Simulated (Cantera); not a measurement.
Input (Python, Cantera) and output of one run.

```python
import numpy as np
import cantera as ct

gas_names = """
    H2O VO2 OH
""".split()
cond_names = """
    VO(s) VO(L)
""".split()


# ... load() reads the species with a 1 bar reference pressure and builds the phases ...
species = {s.name: s for s in load("nasa_gas.yaml", gas_names) + load("nasa_condensed.yaml", cond_names)}
# Each term lists the table entries of one substance; the one whose range holds T is used.
reactions = {
    'H2O(g) + VO2(g) = VO + 2 OH(g)':
        [(-1, ['H2O']), (-1, ['VO2']), (1, ['VO(s)', 'VO(L)']), (2, ['OH'])],
}


def pick(names, T):
    return next(species[n] for n in names if species[n].thermo.min_temp <= T <= species[n].thermo.max_temp)


results = []
for label, terms in reactions.items():
    print(label)
    print("     T/K   dH/kJ  dS/(J/K)   dG/kJ   log10 K")
    for T in [1500, 1600, 1700, 1800, 1900, 2000, 2100, 2200]:
        used = [(nu, pick(names, T)) for nu, names in terms]
        dH = sum(nu * s.thermo.h(T) for nu, s in used) / 1e6
        dS = sum(nu * s.thermo.s(T) for nu, s in used) / 1e3
        dG = dH - T * dS / 1e3
        logK = -dG * 1e6 / (ct.gas_constant * T * np.log(10))
        results.append((label, T, dH, dS, dG, logK, [s.name for _, s in used]))
        print(f"{T:8g} {dH:8.1f} {dS:8.1f} {dG:8.1f} {logK:8.2f}")
```

Result:

```
H2O(g) + VO2(g) = VO + 2 OH(g)
     T/K   dH/kJ  dS/(J/K)   dG/kJ   log10 K
    1500    152.5     -6.0    161.5    -5.62
    1600    155.5     -4.0    162.0    -5.29
    1700    158.7     -2.1    162.3    -4.99
    1800    162.0     -0.2    162.4    -4.71
    1900    165.4      1.6    162.3    -4.46
    2000    168.9      3.4    162.1    -4.23
    2100    226.4     31.3    160.6    -4.00
    2200    228.7     32.4    157.5    -3.74
```

Cantera with NASA thermochemical tables; ideal gases at 1 bar, condensed phases pure. VO: taken at fixed stoichiometry. Condensed species are held in their standard states even where they would react or evaporate.
